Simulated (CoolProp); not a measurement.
Vapour-liquid equilibrium of R125 (1) + CF3OCH3 (HFE-143m) (2) at 26.75 °C; x and y are mole fractions of (1).

Computed with CoolProp (multi-fluid Helmholtz-energy mixture model, Lemmon 2005 and Akasaka 2012; pair parameters Bell 2016).

### Question
Give the bubble pressure and the first vapour's composition at x = 0.05, 0.15, 0.75. Is there an azeotrope?

### Answer
x = 0.05: 639.0 kPa, y = 0.092; x = 0.15: 711.3 kPa, y = 0.255; x = 0.75: 1208 kPa, y = 0.851. No azeotrope shows between x = 0.05 and 0.95.

The pair parameters rest on a limited set of measurements; away from them the model extrapolates.
